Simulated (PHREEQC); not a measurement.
Part of a PHREEQC output (ion-association model, phreeqc.dat) (species under 1e-09 mol/kgw left out):

```
Initial solution 1.

-----------------------------Solution composition------------------------------

	Elements           Molality       Moles

	Cl                6.000e-03   6.000e-03
	Na                2.800e-04   2.800e-04
	S(6)              1.400e-04   1.400e-04
	Zn                3.000e-03   3.000e-03

----------------------------Description of solution----------------------------

                                       pH  =   5.797      Charge balance
                                       pe  =   4.000
    Specific Conductance (µS/cm,  25°C)  = 728
                        Density (g/cm³)  =   0.99743
                               Volume (L)  =   1.00300
                        Activity of water  =   1.000
                 Ionic strength (mol/kgw)  =   9.220e-03
                       Mass of water (kg)  =   1.000e+00
                 Total alkalinity (eq/kg)  =   1.127e-18
                       Temperature (°C)  =  25.00
                  Electrical balance (eq)  =   6.501e-17
 Percent error, 100*(Cat-|An|)/(Cat+|An|)  =   0.00
                               Iterations  =   6
                                  Total H  = 1.110124e+02
                                  Total O  = 5.550678e+01

----------------------------Distribution of species----------------------------

                                               Log       Log       Log    mole V
   Species          Molality    Activity  Molality  Activity     Gamma  cm³/mol

   H+              1.743e-06   1.596e-06    -5.759    -5.797    -0.038      0.00
   OH-             7.017e-09   6.339e-09    -8.154    -8.198    -0.044     -4.04
   H2O             5.551e+01   9.998e-01     1.744    -0.000     0.000     18.07
Cl            6.000e-03
   Cl-             5.968e-03   5.395e-03    -2.224    -2.268    -0.044     18.13
   ZnCl+           3.188e-05   2.885e-05    -4.496    -4.540    -0.043    -13.88
   ZnOHCl          2.218e-07   2.223e-07    -6.654    -6.653     0.001     (0)
   ZnCl2           1.626e-07   1.630e-07    -6.789    -6.788     0.001    102.03
   ZnCl3-          1.090e-09   9.865e-10    -8.962    -9.006    -0.043     16.98
Na            2.800e-04
   Na+             2.799e-04   2.537e-04    -3.553    -3.596    -0.043     -1.39
   NaSO4-          1.008e-07   9.155e-08    -6.997    -7.038    -0.042     14.29
S(6)          1.400e-04
   SO4-2           1.064e-04   7.199e-05    -3.973    -4.143    -0.170     14.76
   ZnSO4           3.345e-05   3.352e-05    -4.476    -4.475     0.001     21.71
   NaSO4-          1.008e-07   9.155e-08    -6.997    -7.038    -0.042     14.29
   Zn(SO4)2-2      2.922e-08   1.962e-08    -7.534    -7.707    -0.173    -12.83
   HSO4-           1.234e-08   1.117e-08    -7.909    -7.952    -0.043     40.34
Zn            3.000e-03
   Zn+2            2.933e-03   1.986e-03    -2.533    -2.702    -0.169    -25.16
   ZnSO4           3.345e-05   3.352e-05    -4.476    -4.475     0.001     21.71
   ZnCl+           3.188e-05   2.885e-05    -4.496    -4.540    -0.043    -13.88
   ZnOH+           1.507e-06   1.364e-06    -5.822    -5.865    -0.043     (0)
   ZnOHCl          2.218e-07   2.223e-07    -6.654    -6.653     0.001     (0)
   ZnCl2           1.626e-07   1.630e-07    -6.789    -6.788     0.001    102.03
   Zn(SO4)2-2      2.922e-08   1.962e-08    -7.534    -7.707    -0.173    -12.83
   Zn(OH)2         9.788e-09   9.809e-09    -8.009    -8.008     0.001     (0)
   ZnCl3-          1.090e-09   9.865e-10    -8.962    -9.006    -0.043     16.98

------------------------------Saturation indices-------------------------------

  Phase               SI** log IAP   log K(298 K,   1 atm)

  H2(g)           -19.64    -22.74   -3.10  H2
  H2O(g)           -1.50     -0.00    1.50  H2O
  Halite           -7.43     -5.86    1.57  NaCl
  O2(g)           -44.00    -46.89   -2.89  O2
  Zn(OH)2(e)       -2.61      8.89   11.50  Zn(OH)2

**For a gas, SI = log10(fugacity). Fugacity = pressure * phi / 1 atm.
  For ideal gases, phi = 1.
```

Question: What share of the S does its main species hold, and what mean charge does dissolved S carry?

Answer: SO4-2 holds 76 % of the S; over all its species the charge per S is -1.52.

Precipitation was switched off in this run. Complexes and solids missing from the database can't appear. Rows of some solids may be left out of the saturation table. The pe isn't typed and stays at its default of 4, so the indices of metals, sulfur and redox gases mean little.
